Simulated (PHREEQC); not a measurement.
Part of a PHREEQC output (ion-association model, phreeqc.dat) (species under 1e-09 mol/kgw left out):

```
Initial solution 1.

-----------------------------Solution composition------------------------------

	Elements           Molality       Moles

	Al                1.880e-04   1.880e-04
	Br                4.100e-03   4.100e-03
	Cl                3.100e-02   3.100e-02
	Cu(2)             3.500e-03   3.500e-03
	K                 4.100e-03   4.100e-03
	S(6)              3.782e-03   3.782e-03

----------------------------Description of solution----------------------------

                                       pH  =   1.611      Charge balance
                                       pe  =   4.000
    Specific Conductance (µS/cm,  43°C)  = 17048
                        Density (g/cm³)  =   0.99249
                               Volume (L)  =   1.00980
                        Activity of water  =   0.999
                 Ionic strength (mol/kgw)  =   4.401e-02
                       Mass of water (kg)  =   1.000e+00
                 Total alkalinity (eq/kg)  =  -3.100e-02
                       Temperature (°C)  =  43.00
                  Electrical balance (eq)  =   1.431e-17
 Percent error, 100*(Cat-|An|)/(Cat+|An|)  =   0.00
                               Iterations  =  14
                                  Total H  = 1.110434e+02
                                  Total O  = 5.552134e+01

----------------------------Distribution of species----------------------------

                                               Log       Log       Log    mole V
   Species          Molality    Activity  Molality  Activity     Gamma  cm³/mol

   H+              2.864e-02   2.449e-02    -1.543    -1.611    -0.068      0.00
   H2O             5.551e+01   9.987e-01     1.744    -0.001     0.000     18.18
Al            1.880e-04
   Al+3            1.145e-04   2.796e-05    -3.941    -4.553    -0.612    -42.56
   AlSO4+          7.177e-05   5.912e-05    -4.144    -4.228    -0.084     (0)
   Al(SO4)2-       1.317e-06   1.085e-06    -5.880    -5.964    -0.084     (0)
   AlHSO4+2        3.410e-07   1.567e-07    -6.467    -6.805    -0.338     (0)
   AlOH+2          7.342e-08   3.501e-08    -7.134    -7.456    -0.322    -27.93
Br            4.100e-03
   Br-             4.100e-03   3.321e-03    -2.387    -2.479    -0.092     25.24
Cl            3.100e-02
   Cl-             3.071e-02   2.510e-02    -1.513    -1.600    -0.088     18.48
   CuCl+           2.802e-04   2.295e-04    -3.553    -3.639    -0.087     -2.84
   CuCl2           3.681e-06   3.718e-06    -5.434    -5.430     0.004     47.58
Cu(2)         3.500e-03
   Cu+2            3.036e-03   1.480e-03    -2.518    -2.830    -0.312    -26.39
   CuCl+           2.802e-04   2.295e-04    -3.553    -3.639    -0.087     -2.84
   CuSO4           1.804e-04   1.822e-04    -3.744    -3.739     0.004     14.87
   CuCl2           3.681e-06   3.718e-06    -5.434    -5.430     0.004     47.58
K             4.100e-03
   K+              4.080e-03   3.329e-03    -2.389    -2.478    -0.088      9.63
   KSO4-           2.031e-05   1.688e-05    -4.692    -4.773    -0.080     34.53
S(6)          3.782e-03
   HSO4-           2.359e-03   1.942e-03    -2.627    -2.712    -0.084     41.29
   SO4-2           1.147e-03   5.365e-04    -2.940    -3.270    -0.330     16.70
   CuSO4           1.804e-04   1.822e-04    -3.744    -3.739     0.004     14.87
   AlSO4+          7.177e-05   5.912e-05    -4.144    -4.228    -0.084     (0)
   KSO4-           2.031e-05   1.688e-05    -4.692    -4.773    -0.080     34.53
   Al(SO4)2-       1.317e-06   1.085e-06    -5.880    -5.964    -0.084     (0)
   AlHSO4+2        3.410e-07   1.567e-07    -6.467    -6.805    -0.338     (0)

------------------------------Saturation indices-------------------------------

  Phase               SI** log IAP   log K(316 K,   1 atm)

  Al(OH)3(a)       -9.42      0.28    9.69  Al(OH)3
  Alunite          -9.52    -13.02   -3.50  KAl3(SO4)2(OH)6
  Gibbsite         -6.88      0.28    7.16  Al(OH)3
  H2(g)           -11.31    -14.45   -3.13  H2
  H2O(g)           -1.07     -0.00    1.07  H2O
  O2(g)           -55.01    -58.01   -3.00  O2
  Sylvite          -5.06     -4.08    0.98  KCl

**For a gas, SI = log10(fugacity). Fugacity = pressure * phi / 1 atm.
  For ideal gases, phi = 1.
```

Q: What share of the Cu does its main species hold, and what mean charge does dissolved Cu carry?

A: Cu+2 holds 87 % of the Cu; over all its species the charge per Cu is 1.81.

Precipitation was switched off in this run. Constants without temperature data keep their 25 °C values here. Rows of some solids may be left out of the saturation table. The pe isn't typed and stays at its default of 4, so the indices of metals, sulfur and redox gases mean little. Solids whose constants lack an enthalpy keep their 25 °C log K in the table.
